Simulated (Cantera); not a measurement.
Predominance diagram of Sr at 1552 °C against the partial pressures of O₂ and F₂ (log10, bar). Standard-state values (1 bar) from the NASA 1993 polynomials, evaluated with Cantera. Candidates: Sr(l), SrF₂(l), SrO(s). Only these pure phases compete in this equilibrium. Not in the tables: the peroxide, oxide halides.

Which phase is stable at these pairs, and which metal-bearing vapour leads over it? (-12.7, -11); (-5.9, -17.6); (-11.6, -11); (-11.6, 0); (-12.7, -8.8); (-10.4, -19.8); (-3.6, -11)


```csv
log p(O₂),log p(F₂),phase,chief vapour,log p (bar)
-12.7,-11,SrF₂(l),SrF₂,-3.3
-5.9,-17.6,SrF₂(l),SrF₂,-3.3
-11.6,-11,SrF₂(l),SrF₂,-3.3
-11.6,0,SrF₂(l),SrF₂,-3.3
-12.7,-8.8,SrF₂(l),SrF₂,-3.3
-10.4,-19.8,SrF₂(l),SrF₂,-3.3
-3.6,-11,SrF₂(l),SrF₂,-3.3
```
